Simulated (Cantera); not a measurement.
Predominance diagram of Sr at 1350 K against the partial pressures of O₂ and F₂ (log10, bar). Cantera with NASA thermochemical tables; ideal gases at 1 bar, condensed phases pure. Candidates: Sr(l), SrF₂(s), SrO(s). Only these pure phases compete in this equilibrium. Not in the tables: the peroxide, oxide halides.

Problem. Which phase is stable at these pairs, and which metal-bearing vapour leads over it? (-30.3, -18.6); (-18.5, -18.6); (-25.3, -24.8); (-5.1, -6.2); (-13.5, -12.4); (-16.8, -31); (-11.8, -18.6)

Solution. 
```csv
log p(O₂),log p(F₂),phase,chief vapour,log p (bar)
-30.3,-18.6,SrF₂(s),SrF₂,-7.3
-18.5,-18.6,SrF₂(s),SrF₂,-7.3
-25.3,-24.8,SrF₂(s),SrF₂,-7.3
-5.1,-6.2,SrF₂(s),SrF₂,-7.3
-13.5,-12.4,SrF₂(s),SrF₂,-7.3
-16.8,-31,SrO(s),SrF₂,-9.3
-11.8,-18.6,SrF₂(s),SrF₂,-7.3
```
